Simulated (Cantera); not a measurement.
Feed: 1 mol CuO, 21 mol HF, 1.4 mol O2.

Cantera equilibrium calculation (NASA polynomials, part measured and part estimated; ideal gas, pure solids and liquids). Candidate condensed phases: Cu, CuF2, CuO, Cu(OH)2, Cu2O, H2O; 27 gas species. Mutual solubility and eutectic melting of coexisting phases are not modelled. Kinetics and transport are ignored.

What condenses at these points (T in °C, P in Pa): (1527, 1); (527, 100); (527, 32); (1127, 10000); (427, 100000); (1227, 100); (1327, 32000); (1427, 3.2)?


```
T (°C)  P in Pa  condensed phases  Cu condensed (%)
------  -------  ----------------  ----------------
1527          1          gas only               0.0
527         100        CuF2 + CuO             100.0
527          32               CuO             100.0
1127      10000              Cu2O              74.2
427      100000              CuF2             100.0
1227        100          gas only               0.0
1327      32000              Cu2O              30.8
1427        3.2          gas only               0.0
```
